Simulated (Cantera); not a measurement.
What does this Cantera script print?

```python
import numpy as np
import cantera as ct

gas = ct.Solution("gri30.yaml")
gas.TPX = 1400, 40000, {'C2H4': 1, 'O2': 7.32, 'N2': 27.5}
reactor = ct.IdealGasConstPressureReactor(gas, energy="on", clone=False)
net = ct.ReactorNet([reactor])
net.rtol, net.atol = 1e-08, 1e-16
show = ['C2H4', 'O2', 'HCN', 'N2O', 'C2H6', 'CH3']
times = np.geomspace(6e-06, 0.5, 10)

steps = ct.SolutionArray(gas, extra=["t"])
rows = []
print(f"{'t/s':>10s}{'T/K':>9s}{'P/Pa':>11s}" + "".join(f"{s:>11s}" for s in show))
for t in times:
    while net.time < t:
        t_next = net.step()
        steps.append(gas.state, t=t_next)
    rows.append([np.interp(t, steps.t, y) for y in (steps.T, steps.P, *steps(*show).X.T)])
    print(f"{t:10.3e}{rows[-1][0]:9.1f}{rows[-1][1]:11.4g}" + "".join(f"{x:11.3e}" for x in rows[-1][2:]))
rate = np.gradient(steps.T, steps.t)
print("integrator steps:", len(steps.t))
if steps.T.max() > steps.T[0] + 200:
    print(f"time of steepest temperature rise: {steps.t[rate.argmax()]:.4e} s")
gas.TPX = 1400, 40000, {'C2H4': 1, 'O2': 7.32, 'N2': 27.5}
gas.equilibrate("HP")
print(f"equilibrium (HP): T = {gas.T:.1f} K  " + "  ".join(f"{s} {gas[s].X[0]:.3e}" for s in show))
```

Result:

```
       t/s      T/K       P/Pa       C2H4         O2        HCN        N2O       C2H6        CH3
 6.000e-06   1400.0      4e+04  2.792e-02  2.044e-01  2.703e-21  1.138e-14  1.532e-19  1.128e-10
 2.113e-05   1400.0      4e+04  2.792e-02  2.044e-01  6.188e-20  4.163e-14  1.577e-16  2.750e-09
 7.442e-05   1400.0      4e+04  2.791e-02  2.043e-01  3.705e-17  1.478e-12  6.901e-11  1.570e-06
 2.621e-04   1931.5      4e+04  2.965e-24  1.192e-01  1.297e-12  1.534e-07  9.003e-31  5.021e-17
 9.230e-04   2112.9      4e+04  2.172e-29  1.168e-01  1.755e-13  1.950e-07  1.575e-36  1.488e-18
 3.250e-03   2260.3      4e+04  6.432e-31  1.183e-01  1.681e-13  3.088e-07  1.963e-38  1.888e-19
 1.145e-02   2300.8      4e+04  1.147e-31  1.185e-01  1.740e-13  3.447e-07  2.465e-39  8.139e-20
 4.031e-02   2298.0      4e+04  1.008e-31  1.176e-01  2.241e-13  3.461e-07  2.215e-39  7.688e-20
 1.420e-01   2290.5      4e+04  8.454e-32  1.156e-01  3.163e-13  3.579e-07  1.858e-39  6.818e-20
 5.000e-01   2284.0      4e+04  7.243e-32  1.138e-01  3.693e-13  3.769e-07  1.592e-39  6.139e-20
integrator steps: 1601
time of steepest temperature rise: 1.6505e-04 s
equilibrium (HP): T = 2283.6 K  C2H4 9.496e-32  O2 1.136e-01  HCN 3.722e-13  N2O 3.785e-07  C2H6 3.154e-39  CH3 9.506e-20
```

Detailed kinetics in Cantera: GRI-Mech 3.0 (53 species, 325 reactions). GRI-Mech 3.0 was tuned for natural gas; its chemistry of ethylene as a main component is partial and can be far from experiment.
